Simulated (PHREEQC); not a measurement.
## Brine (model solution)

Make-up at 25 °C: 1.3 mol KCl and 0.011 mol Na2B4O7 per kg of water. Closed to the air; pH follows from the charge balance.

Model: Pitzer model, pitzer.dat, run in PHREEQC.

Each row changes one thing in this solution. Precipitation was switched off in this run.

```csv
case,pH,ionic strength (mol/kgw),B(OH)4- (mol/kgw),B(OH)3 (mol/kgw),"SI of Boric_acid,s (B(OH)3)",SI of NaBO2:4H2O (NaBO2:4H2O)
as made,8.98,1.32,0.0211,0.0207,-1.71,-4.24
0.48 mol/kgw KOH added,13.57,1.80,0.0440,1.31e-6,-5.97,-3.95
KCl from 1.3 to 0.13 mol/kgw,9.11,0.152,0.0213,0.0208,-1.66,-3.94
Na2B4O7 from 0.011 to 0.0121 mol/kgw,8.98,1.32,0.0229,0.0224,-1.68,-4.16
KCl from 1.3 to 1.17 mol/kgw,8.99,1.19,0.0211,0.0207,-1.71,-4.22
KCl left out,9.18,0.0221,0.0214,0.0209,-1.65,-3.79
```

In brines, pH and single-ion activities rest on the MacInnes convention.
